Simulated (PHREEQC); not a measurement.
PHREEQC input (ion-association model, wateq4f.dat):

```
SOLUTION_MASTER_SPECIES
  Tma  Tma+  0  Tma  74.145  # tetramethylammonium, taken as a free cation
  Amm  AmmH+  0  AmmH  17.031  # ammonia with no redox link, constants of NH4+
SOLUTION_SPECIES
  Tma+ = Tma+
    -log_k 0
    -gamma 4.0 0
  AmmH+ = AmmH+
    -log_k 0
  AmmH+ = Amm + H+
    -log_k -9.252
    -delta_h 12.48 kcal
    -analytic 0.6322 -0.001225 -2835.76
    -gamma 2.5 0.0
  AmmH+ + SO4-2 = AmmHSO4-
    -log_k 1.11
    -gamma 5.0 0.0
PHASES
  Amm(g)
    Amm = Amm
    -log_k 1.770
    -delta_h -8.170 kcal
EXCHANGE_SPECIES
  AmmH+ + X- = AmmHX
    -log_k 0.6
SOLUTION 1
  temp 25
  units mol/kgw
  pH 7 charge
  Se(6) 0.0014
  Na 0.0028
  Cl 0.228
  Fe(3) 0.076
SOLUTION 2
  temp 25
  units mol/kgw
  pH 7 charge
  F 0.011292
  Tma 0.0025
  Si 3.2e-05
  Amm 6.4e-05
END
SELECTED_OUTPUT 1
  -reset false
  -pH true
  -pe true
  -ionic_strength true
  -water true
  -totals Amm Cl F Fe Na Se Si Tma Fe(2) Fe(3)
    Se(-2) Se(4) Se(6)
  -molalities H+ Cl- F- Fe+2 Na+ SeO4-2 H4SiO4 Fe+3 FeOH+2 FeOH+
    Fe(OH)3- FeCl+2 FeCl2+ FeCl3 H3SiO4- H2SiO4-2 O2 Fe(OH)2+ Fe(OH)3 Fe(OH)4-
    Fe(OH)2 OH- FeF+2 FeF2+ FeF3 SiF6-2 HF HF2- Fe2(OH)2+4 Fe3(OH)4+5
    FeF+ H2F2 NaF FeCl+ HSe- H2Se SeO3-2 H2SeO3 HSeO3- HSeO4-
    AmmH+ Amm Tma+
  -saturation_indices Fe(OH)3(a) SiO2(a) Halite
PRINT
  -reset false
MIX 1
  1 1
  2 0
EQUILIBRIUM_PHASES 1
  O2(g) -0.68 10
END
# ... the last block is repeated for the other 10 points of share of solution B
```

Selected output (columns that matter, 11 of 11 rows; share of solution B added in front):

```
share of solution B	pH	mu	Amm	Cl	F	Fe	Na	Se	Si	Tma	m_H+	si_Fe(OH)3(a)	si_SiO2(a)	si_Halite
0	1.8964	0.32106	0	0.228	0	0.076	0.0028	0.0014	0	0	0.01628	-1.861	-1000	-5.1853
0.1	1.9046	0.29329	6.4e-06	0.2052	0.0011292	0.0684	0.00252	0.00126	3.2e-06	0.00025	0.015908	-1.8545	-2.75	-5.2636
0.2	1.9161	0.26463	1.28e-05	0.1824	0.0022584	0.060801	0.00224	0.00112	6.4001e-06	0.00050001	0.015418	-1.8416	-2.4522	-5.3512
0.3	1.9317	0.23494	1.92e-05	0.1596	0.0033876	0.053201	0.00196	0.00098001	9.6001e-06	0.00075001	0.014788	-1.8212	-2.2795	-5.4504
0.4	1.9526	0.20409	2.56e-05	0.1368	0.0045169	0.045601	0.00168	0.00084001	1.28e-05	0.001	0.013996	-1.7919	-2.158	-5.565
0.5	1.9804	0.17194	3.2e-05	0.114	0.0056461	0.038	0.0014	0.00070001	1.6e-05	0.00125	0.013019	-1.7528	-2.0646	-5.7006
0.6	2.0173	0.13832	3.84e-05	0.0912	0.0067752	0.0304	0.00112	0.00056	1.92e-05	0.0015	0.011831	-1.7052	-1.9892	-5.8669
0.7	2.0659	0.10309	4.48e-05	0.068399	0.0079043	0.0228	0.00083999	0.00042	2.24e-05	0.00175	0.010427	-1.6612	-1.9262	-6.0819
0.8	2.126	0.066306	5.1199e-05	0.045599	0.0090334	0.0152	0.00055999	0.00027999	2.5599e-05	0.002	0.0088827	-1.6979	-1.8723	-6.3866
0.9	2.1692	0.02851	5.7599e-05	0.022799	0.010163	0.0075998	0.00027999	0.00014	2.8799e-05	0.0022499	0.0077321	-2.5558	-1.8254	-6.9185
1	2.8864	0.0039787	6.4e-05	0	0.011292	0	0	0	3.2e-05	0.0025	0.0013826	-1000	-5.8212	-1000
```

Complexes and solids missing from the database can't appear. (CH3)4N+ isn't in the database: it is added as a free cation with an ion size of 4 Å. SiF6-2 is the database's only silicon fluoride. Fluoro complexes past AlF4- and FeF3 are missing from the database.
